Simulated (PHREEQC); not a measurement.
Part of a PHREEQC output (ion-association model, wateq4f.dat) (species under 1e-09 mol/kgw left out):

```
Initial solution 1.

-----------------------------Solution composition------------------------------

	Elements           Molality       Moles

	K                 3.300e-02   3.300e-02
	N(-3)             1.400e-01   1.400e-01
	P                 1.100e-02   1.100e-02

----------------------------Description of solution----------------------------

                                       pH  =  11.759      Charge balance
                                       pe  =   4.000
                        Activity of water  =   0.997
                 Ionic strength (mol/kgw)  =   5.299e-02
                       Mass of water (kg)  =   1.000e+00
                 Total alkalinity (eq/kg)  =   1.620e-01
                       Temperature (°C)  =  25.00
                  Electrical balance (eq)  =  -2.141e-10
 Percent error, 100*(Cat-|An|)/(Cat+|An|)  =  -0.00
                               Iterations  =  10
                                  Total H  = 1.114466e+02
                                  Total O  = 5.555732e+01

----------------------------Distribution of species----------------------------

                                               Log       Log       Log    mole V
   Species          Molality    Activity  Molality  Activity     Gamma  cm³/mol

   OH-             7.101e-03   5.734e-03    -2.149    -2.242    -0.093     (0)
   H2O             5.551e+01   9.968e-01     1.744    -0.001     0.000     18.07
K             3.300e-02
   K+              3.282e-02   2.655e-02    -1.484    -1.576    -0.092     (0)
   KHPO4-          1.831e-04   1.511e-04    -3.737    -3.821    -0.083     (0)
N(-3)         1.400e-01
   NH3             1.395e-01   1.395e-01    -0.855    -0.855     0.000     (0)
   NH4+            5.208e-04   4.259e-04    -3.283    -3.371    -0.087     (0)
P             1.100e-02
   HPO4-2          6.397e-03   2.919e-03    -2.194    -2.535    -0.341     (0)
   PO4-3           4.420e-03   7.562e-04    -2.355    -3.121    -0.767     (0)
   KHPO4-          1.831e-04   1.511e-04    -3.737    -3.821    -0.083     (0)
   H2PO4-          9.911e-08   8.180e-08    -7.004    -7.087    -0.083     (0)

------------------------------Saturation indices-------------------------------

  Phase               SI** log IAP   log K(298 K,   1 atm)

  H2(g)           -31.52    -34.67   -3.15  H2
  H2O(g)           -1.51     -0.00    1.51  H2O
  NH3(g)           -2.63     -0.86    1.77  NH3
  O2(g)           -20.15    -23.05   -2.89  O2

**For a gas, SI = log10(fugacity). Fugacity = pressure * phi / 1 atm.
  For ideal gases, phi = 1.
```

Question: What share of the P does its main species hold, and what mean charge does dissolved P carry?

Answer: HPO4-2 holds 58 % of the P; over all its species the charge per P is -2.39.

This is a speciation only: nothing precipitates in the calculation. H3PO4, which wateq4f.dat lacks, is added to it with the constant of phreeqc.dat. Rows of some solids may be left out of the saturation table. The pe isn't typed and stays at its default of 4, so the indices of metals, sulfur and redox gases mean little.
